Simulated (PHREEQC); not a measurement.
PHREEQC input (ion-association model, phreeqc.dat):

```
SOLUTION 1
  temp 20
  units mol/kgw
  pH 7 charge
  S(6) 0.00461
  N(5) 0.0018
  K 0.0018
  Cu(2) 0.00031
END
```

Output:

```
Initial solution 1.

-----------------------------Solution composition------------------------------

	Elements           Molality       Moles

	Cu(2)             3.100e-04   3.100e-04
	K                 1.800e-03   1.800e-03
	N(5)              1.800e-03   1.800e-03
	S(6)              4.610e-03   4.610e-03

----------------------------Description of solution----------------------------

                                       pH  =   2.181      Charge balance
                                       pe  =   4.000
    Specific Conductance (µS/cm,  20°C)  = 2769
                        Density (g/cm³)  =   0.99869
                               Volume (L)  =   1.00196
                        Activity of water  =   1.000
                 Ionic strength (mol/kgw)  =   1.300e-02
                       Mass of water (kg)  =   1.000e+00
                 Total alkalinity (eq/kg)  =  -8.600e-03
                       Temperature (°C)  =  20.00
                  Electrical balance (eq)  =   1.705e-15
 Percent error, 100*(Cat-|An|)/(Cat+|An|)  =   0.00
                               Iterations  =  10
                                  Total H  = 1.110210e+02
                                  Total O  = 5.553006e+01

----------------------------Distribution of species----------------------------

                                               Log       Log       Log    mole V
   Species          Molality    Activity  Molality  Activity     Gamma  cm³/mol

   H+              7.280e-03   6.591e-03    -2.138    -2.181    -0.043      0.00
   OH-             1.168e-12   1.038e-12   -11.933   -11.984    -0.051     -4.24
   H2O             5.551e+01   9.997e-01     1.744    -0.000     0.000     18.05
Cu(2)         3.100e-04
   Cu+2            2.460e-04   1.594e-04    -3.609    -3.798    -0.188    -26.34
   CuSO4           6.405e-05   6.424e-05    -4.193    -4.192     0.001     12.42
   CuOH+           2.714e-10   2.418e-10    -9.566    -9.617    -0.050     (0)
   Cu(OH)2         7.639e-14   7.661e-14   -13.117   -13.116     0.001     (0)
   Cu2(OH)2+2      2.442e-14   1.544e-14   -13.612   -13.811    -0.199     (0)
   Cu(OH)3-        7.853e-25   7.002e-25   -24.105   -24.155    -0.050     (0)
   Cu(OH)4-2       3.352e-35   2.119e-35   -34.475   -34.674    -0.199     (0)
H(0)          6.451e-16
   H2              3.226e-16   3.235e-16   -15.491   -15.490     0.001     28.61
K             1.800e-03
   K+              1.777e-03   1.581e-03    -2.750    -2.801    -0.051      8.91
   KSO4-           2.321e-05   2.078e-05    -4.634    -4.682    -0.048     34.04
N(5)          1.800e-03
   NO3-            1.800e-03   1.597e-03    -2.745    -2.797    -0.052     29.05
O(0)          0.000e+00
   O2              0.000e+00   0.000e+00   -63.042   -63.041     0.001     29.98
S(6)          4.610e-03
   SO4-2           3.202e-03   2.045e-03    -2.495    -2.689    -0.195     14.09
   HSO4-           1.320e-03   1.177e-03    -2.879    -2.929    -0.050     39.98
   CuSO4           6.405e-05   6.424e-05    -4.193    -4.192     0.001     12.42
   KSO4-           2.321e-05   2.078e-05    -4.634    -4.682    -0.048     34.04

------------------------------Saturation indices-------------------------------

  Phase               SI** log IAP   log K(293 K,   1 atm)

  H2(g)           -12.40    -15.49   -3.09  H2
  H2O(g)           -1.63     -0.00    1.63  H2O
  O2(g)           -60.19    -63.04   -2.85  O2

**For a gas, SI = log10(fugacity). Fugacity = pressure * phi / 1 atm.
  For ideal gases, phi = 1.
```

This is a speciation only: nothing precipitates in the calculation. Rows of some solids may be left out of the saturation table. The pe isn't typed and stays at its default of 4, so the indices of metals, sulfur and redox gases mean little.
